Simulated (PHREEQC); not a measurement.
Part of a PHREEQC output (ion-association model, phreeqc.dat) (species under 1e-09 mol/kgw left out):

```
Initial solution 1.

-----------------------------Solution composition------------------------------

	Elements           Molality       Moles

	C(4)              4.700e-03   4.700e-03
	Na                2.150e-02   2.150e-02
	S(-2)             8.400e-03   8.400e-03

----------------------------Description of solution----------------------------

                                       pH  =  11.628      Charge balance
                                       pe  =   4.000
    Specific Conductance (µS/cm,  20°C)  = 2241
                        Density (g/cm³)  =   0.99922
                               Volume (L)  =   1.00190
                        Activity of water  =   0.999
                 Ionic strength (mol/kgw)  =   2.518e-02
                       Mass of water (kg)  =   1.000e+00
                 Total alkalinity (eq/kg)  =   2.150e-02
                       Total CO2 (mol/kg)  =   4.700e-03
                       Temperature (°C)  =  20.00
                  Electrical balance (eq)  =  -6.683e-14
 Percent error, 100*(Cat-|An|)/(Cat+|An|)  =  -0.00
                               Iterations  =   9
                                  Total H  = 1.110239e+02
                                  Total O  = 5.552372e+01

----------------------------Distribution of species----------------------------

                                               Log       Log       Log    mole V
   Species          Molality    Activity  Molality  Activity     Gamma  cm³/mol

   OH-             3.399e-03   2.907e-03    -2.469    -2.536    -0.068     -4.19
   H2O             5.551e+01   9.994e-01     1.744    -0.000     0.000     18.05
C(4)          4.700e-03
   CO3-2           3.898e-03   2.189e-03    -2.409    -2.660    -0.251     -5.26
   NaCO3-          6.592e-04   5.670e-04    -3.181    -3.246    -0.065     -1.32
   HCO3-           1.413e-04   1.223e-04    -3.850    -3.913    -0.063     24.45
   NaHCO3          1.265e-06   1.273e-06    -5.898    -5.895     0.003      1.80
Na            2.150e-02
   Na+             2.084e-02   1.798e-02    -1.681    -1.745    -0.064     -1.58
   NaCO3-          6.592e-04   5.670e-04    -3.181    -3.246    -0.065     -1.32
   NaHCO3          1.265e-06   1.273e-06    -5.898    -5.895     0.003      1.80
S(-2)         8.400e-03
   HS-             7.957e-03   6.805e-03    -2.099    -2.167    -0.068     20.46
   S-2             4.433e-04   2.466e-04    -3.353    -3.608    -0.255     (0)
   H2S             1.629e-07   1.638e-07    -6.788    -6.786     0.003     37.14

------------------------------Saturation indices-------------------------------

  Phase               SI** log IAP   log K(293 K,   1 atm)

  CO2(g)           -7.75     -9.16   -1.41  CO2
  H2(g)           -31.30    -34.38   -3.09  H2
  H2O(g)           -1.63     -0.00    1.63  H2O
  H2S(g)           -5.79    -13.80   -8.00  H2S
  O2(g)           -22.40    -25.25   -2.85  O2
  Sulfur           19.47     24.47    5.00  S

**For a gas, SI = log10(fugacity). Fugacity = pressure * phi / 1 atm.
  For ideal gases, phi = 1.
```

Problem. What share of the C does its main species hold, and what mean charge does dissolved C carry?

Solution. CO3-2 holds 83 % of the C; over all its species the charge per C is -1.83.

This is a speciation only: nothing precipitates in the calculation. With this much S-2 the pH rests on the database's HS-/S-2 constant; if that pK is higher, the solution is more alkaline. The database's pK near 12.9 for HS-/S-2 is now thought far too low, so its S-2 is overstated. Rows of some solids may be left out of the saturation table. The pe isn't typed and stays at its default of 4, so the indices of metals, sulfur and redox gases mean little.
